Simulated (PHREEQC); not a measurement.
PHREEQC input (ion-association model, phreeqc.dat):

```
SOLUTION 1
  temp 20
  units mol/kgw
  pH 7 charge
  C(4) 0.139
  Na 0.389
  Cl 0.13
END
```

Output (species under 1e-08 mol/kgw left out):

```
Initial solution 1.

-----------------------------Solution composition------------------------------

	Elements           Molality       Moles

	C(4)              1.390e-01   1.390e-01
	Cl                1.300e-01   1.300e-01
	Na                3.890e-01   3.890e-01

----------------------------Description of solution----------------------------

                                       pH  =  10.423      Charge balance
                                       pe  =   4.000
    Specific Conductance (µS/cm,  20°C)  = 22418
                        Density (g/cm³)  =   1.01765
                               Volume (L)  =   1.00419
                        Activity of water  =   0.990
                 Ionic strength (mol/kgw)  =   3.782e-01
                       Mass of water (kg)  =   1.000e+00
                 Total alkalinity (eq/kg)  =   2.590e-01
                       Total CO2 (mol/kg)  =   1.390e-01
                       Temperature (°C)  =  20.00
                  Electrical balance (eq)  =   2.370e-15
 Percent error, 100*(Cat-|An|)/(Cat+|An|)  =   0.00
                               Iterations  =   9
                                  Total H  = 1.110320e+02
                                  Total O  = 5.592349e+01

----------------------------Distribution of species----------------------------

                                               Log       Log       Log    mole V
   Species          Molality    Activity  Molality  Activity     Gamma  cm³/mol

   OH-             2.729e-04   1.793e-04    -3.564    -3.746    -0.182     -3.39
   H2O             5.551e+01   9.899e-01     1.744    -0.004     0.000     18.05
C(4)          1.390e-01
   NaCO3-          6.451e-02   4.725e-02    -1.190    -1.326    -0.135      0.71
   CO3-2           5.522e-02   1.401e-02    -1.258    -1.854    -0.596     -3.35
   HCO3-           1.771e-02   1.257e-02    -1.752    -1.901    -0.149     25.73
   NaHCO3          1.561e-03   1.703e-03    -2.807    -2.769     0.038      1.80
   CO2             1.059e-06   1.156e-06    -5.975    -5.937     0.038     34.19
Cl            1.300e-01
   Cl-             1.300e-01   8.725e-02    -0.886    -1.059    -0.173     18.42
Na            3.890e-01
   Na+             3.229e-01   2.341e-01    -0.491    -0.631    -0.140     -0.99
   NaCO3-          6.451e-02   4.725e-02    -1.190    -1.326    -0.135      0.71
   NaHCO3          1.561e-03   1.703e-03    -2.807    -2.769     0.038      1.80

------------------------------Saturation indices-------------------------------

  Phase               SI** log IAP   log K(293 K,   1 atm)

  CO2(g)           -4.53     -5.94   -1.41  CO2
  H2(g)           -28.89    -31.97   -3.09  H2
  H2O(g)           -1.64     -0.00    1.63  H2O
  Halite           -3.26     -1.69    1.57  NaCl
  O2(g)           -27.23    -30.08   -2.85  O2

**For a gas, SI = log10(fugacity). Fugacity = pressure * phi / 1 atm.
  For ideal gases, phi = 1.
```

This is a speciation only: nothing precipitates in the calculation. Rows of some solids may be left out of the saturation table. The pe isn't typed and stays at its default of 4, so the indices of metals, sulfur and redox gases mean little.
